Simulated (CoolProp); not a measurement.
The fluid at 442.43 K and 1.07 MPa (stagnation) flows isentropically through a choked orifice. The same conditions are run with several fluids, on thermodynamics alone (safety and materials aside).

The numbers come from the reference Helmholtz-energy equation of state of each fluid (carbonyl sulfide: Lemmon 2006; isopentane: Lemmon 2006; sulfur dioxide: Gao 2016; dry air: Lemmon 2000; methanol: de Reuck 1993) in CoolProp. Blends and air are pseudo-pure fits.

| fluid | throat to inlet pressure ratio | mass flux (kg/(m² s)) | throat temperature (K) |
|---|---|---|---|
| carbonyl sulfide | 0.562 | 2860 | 397.7 |
| isopentane | 0.611 | 3050 | 428.9 |
| sulfur dioxide | 0.559 | 2980 | 394.9 |
| dry air | 0.528 | 2050 | 369.0 |
| methanol | 0.573 | 2120 | 406.4 |
